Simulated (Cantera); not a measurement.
A Cantera script and what it prints.

```python
import numpy as np
import cantera as ct

gas_names = """
    O3 Pb
""".split()
cond_names = """
    PbO(rd) PbO(yw) PbO(L)
""".split()


# ... load() reads the species with a 1 bar reference pressure and builds the phases ...
species = {s.name: s for s in load("nasa_gas.yaml", gas_names) + load("nasa_condensed.yaml", cond_names)}
# Each term lists the table entries of one substance; the one whose range holds T is used.
reactions = {
    'O3(g) + 3 Pb(g) = 3 PbO':
        [(-1, ['O3']), (-3, ['Pb']), (3, ['PbO(rd)', 'PbO(yw)', 'PbO(L)'])],
}


def pick(names, T):
    return next(species[n] for n in names if species[n].thermo.min_temp <= T <= species[n].thermo.max_temp)


results = []
for label, terms in reactions.items():
    print(label)
    print("     T/K   dH/kJ  dS/(J/K)   dG/kJ   log10 K")
    for T in [500, 700, 900, 1100, 1300, 1500, 1700, 1900]:
        used = [(nu, pick(names, T)) for nu, names in terms]
        dH = sum(nu * s.thermo.h(T) for nu, s in used) / 1e6
        dS = sum(nu * s.thermo.s(T) for nu, s in used) / 1e3
        dG = dH - T * dS / 1e3
        logK = -dG * 1e6 / (ct.gas_constant * T * np.log(10))
        results.append((label, T, dH, dS, dG, logK, [s.name for _, s in used]))
        print(f"{T:8g} {dH:8.1f} {dS:8.1f} {dG:8.1f} {logK:8.2f}")
```

It prints:

```
O3(g) + 3 Pb(g) = 3 PbO
     T/K   dH/kJ  dS/(J/K)   dG/kJ   log10 K
     500  -1376.7   -543.6  -1104.9   115.43
     700  -1366.1   -525.7   -998.0    74.47
     900  -1355.2   -512.1   -894.4    51.91
    1100  -1344.2   -501.0   -793.1    37.66
    1300  -1253.2   -423.0   -703.4    28.26
    1500  -1238.5   -412.4   -619.9    21.59
    1700  -1224.9   -403.9   -538.3    16.54
    1900  -1212.8   -397.2   -458.2    12.60
```

Standard-state values (1 bar) from the NASA 1993 polynomials, evaluated with Cantera. Condensed species are held in their standard states even where they would react or evaporate.
